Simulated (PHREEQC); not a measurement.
Acid mine or pickling water: an equilibrium model

Model water analysis in mg/kgw, 20 °C, pH 2.45, pe 8:

```json
[
 {"constituent": "Na", "mg/kgw": "130"},
 {"constituent": "K", "mg/kgw": "332"},
 {"constituent": "Ca", "mg/kgw": "89.6"},
 {"constituent": "Mg", "mg/kgw": "87.2"},
 {"constituent": "Cl", "mg/kgw": "334"},
 {"constituent": "S(6) as SO4", "mg/kgw": "1150"},
 {"constituent": "Ni", "mg/kgw": "15.4"},
 {"constituent": "Sr", "mg/kgw": "0.63"}
]
```

Cl is adjusted to close the charge balance.
Valence states are taken as typed.

Computed with PHREEQC (ion-association model, wateq4f.dat).

Each row changes one thing in this solution. This is a speciation only: nothing precipitates in the calculation.

```tsv
case	ionic strength (mol/kgw)	SO4-2 (mol/kgw)	Mg+2 (mol/kgw)	Ca+2 (mol/kgw)	HSO4- (mol/kgw)	MgSO4 (mol/kgw)	SI of Gypsum (CaSO4:2H2O)	SI of Celestite (SrSO4)
as made	0.0391	0.00831	0.00250	0.00159	0.00153	0.00109	-0.90	-1.34
K from 332 to 996 mg/kgw	0.0565	0.00831	[?]	0.00168	0.00142	0.000945	-0.96	-1.40
all concentrations times 3 at the same typed pH	[?]	0.0231	0.00630	0.00407	0.00345	0.00448	[?]	-0.72
temperature from 20 to 60 °C at the same typed pH	0.0355	0.00628	0.00199	0.00158	0.00297	0.00159	[?]	-1.32
```

Question: Fill in the missing entries.

Answer: 
- K from 332 to 996 mg/kgw, Mg+2 (mol/kgw): 0.00264
- all concentrations times 3 at the same typed pH, ionic strength (mol/kgw): 0.101
- all concentrations times 3 at the same typed pH, SI of Gypsum (CaSO4:2H2O): -0.28
- temperature from 20 to 60 °C at the same typed pH, SI of Gypsum (CaSO4:2H2O): -0.97

At this temperature some constants are extrapolated from 25 °C, and those without enthalpy data are left unchanged.
